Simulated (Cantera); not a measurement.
Feed: 1 mol Al, 19 mol CO, a varied amount of N2, at 37000 Pa.

These are equilibrium values from Cantera (NASA tables, ideal gas, pure condensed phases), not measurements of a reactor. Candidate condensed phases: Al, AlN, Al2O3, C; 32 gas species. Mutual solubility and eutectic melting of coexisting phases are not modelled. Condensed phases not in the tables: aluminium oxynitride. Kinetics and transport are ignored.

Task: What condenses at these points (T in K, n(N2) in mol): (1948, 2.8); (1798, 2.8); (1848, 14); (1698, 14); (1998, 2.8); (1498, 1.5); (1948, 2)?

Result: 
```tsv
T (K)	n(N2) in mol	condensed phases	Al condensed (%)
1948	2.8	AlN + Al2O3 + C	99.6
1798	2.8	Al2O3 + C	100.0
1848	14	AlN	100.0
1698	14	Al2O3 + C	100.0
1998	2.8	AlN + C	98.9
1498	1.5	Al2O3 + C	100.0
1948	2	Al2O3 + C	99.6
```
